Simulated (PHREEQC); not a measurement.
PHREEQC input (ion-association model, wateq4f.dat):

```
SOLUTION_MASTER_SPECIES
  Tma  Tma+  0  Tma  74.145  # tetramethylammonium, taken as a free cation
SOLUTION_SPECIES
  Tma+ = Tma+
    -log_k 0
    -gamma 4.0 0
SOLUTION 1
  temp 76
  units mol/kgw
  pH 7 charge
  Na 0.00303
  Al 0.00093
  Cl 0.03
  Tma 0.03
  C(4) 1 CO2(g) -3.4
END
```

Output (species under 1e-10 mol/kgw left out):

```
Initial solution 1.

-----------------------------Solution composition------------------------------

	Elements           Molality       Moles

	Al                9.300e-04   9.300e-04
	C(4)              1.818e-03   1.818e-03  Equilibrium with CO2(g)
	Cl                3.000e-02   3.000e-02
	Na                3.030e-03   3.030e-03
	Tma               3.000e-02   3.000e-02

----------------------------Description of solution----------------------------

                                       pH  =   8.748      Charge balance
                                       pe  =   4.000
                        Activity of water  =   0.999
                 Ionic strength (mol/kgw)  =   3.312e-02
                       Mass of water (kg)  =   1.000e+00
                 Total alkalinity (eq/kg)  =   5.820e-03
                       Total CO2 (mol/kg)  =   1.818e-03
                       Temperature (°C)  =  76.00
                  Electrical balance (eq)  =  -3.861e-14
 Percent error, 100*(Cat-|An|)/(Cat+|An|)  =  -0.00
                               Iterations  =  14
                                  Total H  = 1.110180e+02
                                  Total O  = 5.551553e+01

----------------------------Distribution of species----------------------------

                                               Log       Log       Log    mole V
   Species          Molality    Activity  Molality  Activity     Gamma  cm³/mol

   OH-             1.388e-04   1.142e-04    -3.858    -3.942    -0.085     (0)
   H+              2.082e-09   1.787e-09    -8.682    -8.748    -0.066      0.00
   H2O             5.551e+01   9.989e-01     1.744    -0.000     0.000     18.49
Al            9.300e-04
   Al(OH)4-        9.298e-04   7.722e-04    -3.032    -3.112    -0.081     (0)
   Al(OH)3         2.005e-07   2.021e-07    -6.698    -6.694     0.003     (0)
   Al(OH)2+        2.068e-10   1.731e-10    -9.684    -9.762    -0.077     (0)
C(4)          1.818e-03
   HCO3-           1.663e-03   1.392e-03    -2.779    -2.856    -0.077     (0)
   CO3-2           1.190e-04   5.839e-05    -3.924    -4.234    -0.309     (0)
   NaCO3-          2.914e-05   2.438e-05    -4.536    -4.613    -0.077     (0)
   CO2             5.223e-06   5.263e-06    -5.282    -5.279     0.003     (0)
   NaHCO3          1.937e-06   1.952e-06    -5.713    -5.710     0.003     (0)
Cl            3.000e-02
   Cl-             3.000e-02   2.471e-02    -1.523    -1.607    -0.084     (0)
Na            3.030e-03
   Na+             2.999e-03   2.493e-03    -2.523    -2.603    -0.080     (0)
   NaCO3-          2.914e-05   2.438e-05    -4.536    -4.613    -0.077     (0)
   NaHCO3          1.937e-06   1.952e-06    -5.713    -5.710     0.003     (0)
Tma           3.000e-02
   Tma+            3.000e-02   2.480e-02    -1.523    -1.606    -0.083     (0)

------------------------------Saturation indices-------------------------------

  Phase               SI** log IAP   log K(349 K,   1 atm)

  Al(OH)3(a)       -1.61      6.35    7.96  Al(OH)3
  Boehmite          0.79      6.35    5.57  AlOOH
  CO2(g)           -3.40     -5.28   -1.88  CO2
  Diaspore          2.12      6.35    4.24  AlOOH
  Gibbsite          0.68      6.35    5.67  Al(OH)3
  H2(g)           -25.50    -28.83   -3.34  H2
  H2O(g)           -0.38     -0.00    0.38  H2O
  Halite           -5.89     -4.21    1.68  NaCl
  Nahcolite        -5.31     -5.46   -0.15  NaHCO3
  Natron           -9.82     -9.44    0.37  Na2CO3:10H2O
  O2(g)           -17.56    -20.66   -3.10  O2
  Thermonatrite    -9.27     -9.44   -0.17  Na2CO3:H2O
  Trona           -12.18    -14.90   -2.72  NaHCO3:Na2CO3:2H2O

**For a gas, SI = log10(fugacity). Fugacity = pressure * phi / 1 atm.
  For ideal gases, phi = 1.
```

No solid was allowed to form. The solution is supersaturated, for example in Boehmite (slow to form), Gibbsite (slow to form), so a real one may precipitate; this is no full list. Species that the database lacks are ignored. (CH3)4N+ isn't in the database: it is added as a free cation with an ion size of 4 Å. At this temperature some constants are extrapolated from 25 °C, and those without enthalpy data are left unchanged. Rows of some solids may be left out of the saturation table. The pe isn't typed and stays at its default of 4, so the indices of metals, sulfur and redox gases mean little. Solids whose constants lack an enthalpy keep their 25 °C log K in the table.
